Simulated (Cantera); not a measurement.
An isothermal, constant-pressure homogeneous reactor starts with C2H6 : O2 : N2 = 0.003 : 0.0035 : 1 (molar parts), at 900 K and 1.28 atm. Integrator tolerance rtol = 1e-08.

Cantera simulation using GRI-Mech 3.0 (53 species, 325 reactions); the numbers are that mechanism's predictions, not measurements. Below about 1000 K GRI-Mech 3.0 lacks low-temperature oxidation paths.

Problem. What does this change do: C2H6 0.003 to 0.00049 parts?

Solution. 
```json
[
 {"quantity": "x(C2H6) at 200 s", "before": "6.77e-5 (gas-phase equilibrium <1e-12)", "after": "<1e-12 (gas-phase equilibrium <1e-12)"},
 {"quantity": "x(O2) at 200 s", "before": "3.66e-8 (gas-phase equilibrium <1e-12)", "after": "0.00190 (gas-phase equilibrium 0.00178)"},
 {"quantity": "x(O) at 200 s", "before": "<1e-12 (gas-phase equilibrium <1e-12)", "after": "1.96e-9 (gas-phase equilibrium <1e-12)"},
 {"quantity": "x(N2O) at 200 s", "before": "9.86e-10 (gas-phase equilibrium <1e-12)", "after": "5.01e-8 (gas-phase equilibrium 1.13e-10)"},
 {"quantity": "x(HCO) at 200 s", "before": "<1e-12 (gas-phase equilibrium <1e-12)", "after": "<1e-12 (gas-phase equilibrium <1e-12)"},
 {"quantity": "x(C2H4) at 200 s", "before": "0.00143 (gas-phase equilibrium 3.80e-12)", "after": "<1e-12 (gas-phase equilibrium <1e-12)"},
 {"quantity": "x(CH2CO) at 200 s", "before": "8.39e-6 (gas-phase equilibrium <1e-12)", "after": "<1e-12 (gas-phase equilibrium <1e-12)"}
]
```
